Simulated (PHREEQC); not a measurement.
Part of a PHREEQC output (ion-association model, wateq4f.dat) (species under 1e-09 mol/kgw left out):

```
Initial solution 1.

-----------------------------Solution composition------------------------------

	Elements           Molality       Moles

	Cl                1.150e-03   1.150e-03
	Fe(3)             1.600e-04   1.600e-04
	Na                1.860e-01   1.860e-01
	Se(4)             9.300e-02   9.300e-02

----------------------------Description of solution----------------------------

                                       pH  =   9.910      Charge balance
                                       pe  =   4.000
                        Activity of water  =   0.995
                 Ionic strength (mol/kgw)  =   2.776e-01
                       Mass of water (kg)  =   1.000e+00
                 Total alkalinity (eq/kg)  =  -9.900e-04
                       Temperature (°C)  =  25.00
                  Electrical balance (eq)  =   2.581e-15
 Percent error, 100*(Cat-|An|)/(Cat+|An|)  =   0.00
                               Iterations  =   9
                                  Total H  = 1.110146e+02
                                  Total O  = 5.578596e+01

----------------------------Distribution of species----------------------------

                                               Log       Log       Log    mole V
   Species          Molality    Activity  Molality  Activity     Gamma  cm³/mol

   OH-             1.191e-04   8.104e-05    -3.924    -4.091    -0.167     (0)
   H2O             5.551e+01   9.952e-01     1.744    -0.002     0.000     18.07
Cl            1.150e-03
   Cl-             1.150e-03   7.898e-04    -2.939    -3.102    -0.163     (0)
Fe(3)         1.600e-04
   Fe(OH)4-        1.465e-04   1.064e-04    -3.834    -3.973    -0.139     (0)
   Fe(OH)3         1.352e-05   1.441e-05    -4.869    -4.841     0.028     (0)
   Fe(OH)2+        1.902e-08   1.381e-08    -7.721    -7.860    -0.139     (0)
Na            1.860e-01
   Na+             1.860e-01   1.354e-01    -0.730    -0.868    -0.138     (0)
Se(4)         9.300e-02
   SeO3-2          9.158e-02   2.678e-02    -1.038    -1.572    -0.534     (0)
   HSeO3-          1.416e-03   1.041e-03    -2.849    -2.983    -0.134     (0)

------------------------------Saturation indices-------------------------------

  Phase               SI** log IAP   log K(298 K,   1 atm)

  Fe(OH)2.7Cl.3     6.86      3.82   -3.04  Fe(OH)2.7Cl0.3
  Fe(OH)3(a)        2.83      7.72    4.89  Fe(OH)3
  Fe2(SeO3)3      -13.30    -48.73  -35.43  Fe2(SeO3)3
  Goethite          8.72      7.72   -1.00  FeOOH
  H2(g)           -27.82    -30.97   -3.15  H2
  H2O(g)           -1.51     -0.00    1.51  H2O
  Halite           -5.55     -3.97    1.58  NaCl
  Hematite         19.45     15.44   -4.01  Fe2O3
  Maghemite         9.06     15.44    6.39  Fe2O3
  O2(g)           -27.55    -30.44   -2.89  O2
  SeO2            -13.01    -21.39   -8.38  SeO2

**For a gas, SI = log10(fugacity). Fugacity = pressure * phi / 1 atm.
  For ideal gases, phi = 1.
```

What share of the Se does its main species hold, and what mean charge does dissolved Se carry?

SeO3-2 holds 98 % of the Se; over all its species the charge per Se is -1.98.

This is a speciation only: nothing precipitates in the calculation. Saturation is exceeded, for instance for Fe(OH)3(a), Hematite (slow to form); the values hold only as long as no solid forms. Rows of some solids may be left out of the saturation table. The pe isn't typed and stays at its default of 4, so the indices of metals, sulfur and redox gases mean little.
